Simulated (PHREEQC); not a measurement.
Part of a PHREEQC output (ion-association model, wateq4f.dat) (species under 1e-09 mol/kgw left out):

```
Initial solution 1.

-----------------------------Solution composition------------------------------

	Elements           Molality       Moles

	C(4)              1.279e-05   1.279e-05  Equilibrium with CO2(g)
	Fe(2)             2.200e-01   2.200e-01
	S(6)              3.190e-01   3.190e-01

----------------------------Description of solution----------------------------

                                       pH  =   1.360      Charge balance
                                       pe  =   4.000
                        Activity of water  =   0.992
                 Ionic strength (mol/kgw)  =   5.248e-01
                       Mass of water (kg)  =   1.000e+00
                 Total alkalinity (eq/kg)  =  -1.980e-01
                       Total CO2 (mol/kg)  =   1.279e-05
                       Temperature (°C)  =  15.00
                  Electrical balance (eq)  =  -2.415e-12
 Percent error, 100*(Cat-|An|)/(Cat+|An|)  =  -0.00
                               Iterations  =  12
                                  Total H  = 1.112104e+02
                                  Total O  = 5.678224e+01

----------------------------Distribution of species----------------------------

                                               Log       Log       Log    mole V
   Species          Molality    Activity  Molality  Activity     Gamma  cm³/mol

   H+              5.702e-02   4.365e-02    -1.244    -1.360    -0.116      0.00
   H2O             5.551e+01   9.917e-01     1.744    -0.004     0.000     18.03
C(4)          1.279e-05
   CO2             1.278e-05   1.443e-05    -4.893    -4.841     0.052     (0)
Fe(2)         2.200e-01
   Fe+2            1.111e-01   2.787e-02    -0.954    -1.555    -0.601     (0)
   FeSO4           7.617e-02   8.596e-02    -1.118    -1.066     0.052     (0)
   FeHSO4+         3.275e-02   2.418e-02    -1.485    -1.617    -0.132     (0)
S(6)          3.190e-01
   HSO4-           1.082e-01   7.217e-02    -0.966    -1.142    -0.176     (0)
   SO4-2           1.019e-01   2.096e-02    -0.992    -1.679    -0.687     (0)
   FeSO4           7.617e-02   8.596e-02    -1.118    -1.066     0.052     (0)
   FeHSO4+         3.275e-02   2.418e-02    -1.485    -1.617    -0.132     (0)

------------------------------Saturation indices-------------------------------

  Phase               SI** log IAP   log K(288 K,   1 atm)

  CO2(g)           -3.50     -4.84   -1.34  CO2
  H2(g)           -10.72    -13.83   -3.11  H2
  H2O(g)           -1.78     -0.00    1.78  H2O
  Melanterite      -0.92     -3.26   -2.34  FeSO4:7H2O
  O2(g)           -65.26    -68.08   -2.81  O2
  Siderite         -9.70    -20.53  -10.83  FeCO3
  Siderite(d)(3)  -10.08    -20.53  -10.45  FeCO3

**For a gas, SI = log10(fugacity). Fugacity = pressure * phi / 1 atm.
  For ideal gases, phi = 1.
```

Question: What share of the Fe does its main species hold, and what mean charge does dissolved Fe carry?

Answer: Fe+2 holds 50 % of the Fe; over all its species the charge per Fe is 1.16.

Precipitation was switched off in this run. Complexes and solids missing from the database can't appear. Rows of some solids may be left out of the saturation table. The pe isn't typed and stays at its default of 4, so the indices of metals, sulfur and redox gases mean little. Solids whose constants lack an enthalpy keep their 25 °C log K in the table.
